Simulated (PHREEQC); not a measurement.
Model water analysis in mg/L, 70 °C, pH 6.61, pe 0.5:

```tsv
constituent	mg/L
Na	1440
K	2.1
Ca	373
Mg	80
Cl	2870
S(6) as SO4	352
Alkalinity as HCO3	30.7
Zn	16.2
Li	0.301
Si as SiO2	1.66
Ba	2.75
```

Valence states are taken as typed.

Equilibrium calculation in PHREEQC: ion-association model, phreeqc.dat.

No solid was allowed to form.

Problem. What specific conductance does the model give?

Solution. specific conductance 19500 µS/cm.

Problem. In which forms is Mg present?

Solution. Mg+2 84 %, MgSO4 15 % of the Mg.

The solution is supersaturated, for example in Barite, so a real one may precipitate; this is no full list. Complexes and solids missing from the database can't appear. Constants without temperature data keep their 25 °C values here.
